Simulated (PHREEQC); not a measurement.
# Buffer

Dissolve 0.0038 mol/kgw KH2PO4, 0.038 mol/kgw Na2CO3 and 0.0024 mol/kgw NaCl at 25 °C and 50 atm. Closed to the air; pH follows from the charge balance.

Model: ion-association model, phreeqc.dat, run in PHREEQC.

No solid was allowed to form.

Task: Predict the pH, specific conductance.

Result: pH 10.68; specific conductance 6190 µS/cm.

Task: In which forms is C present?

Result: CO3-2 59 %, NaCO3- 29 %, HCO3- 12 % of the C.

Species that the database lacks are ignored. Under pressure, the constants of complexes without a molar volume in the database are unreliable.
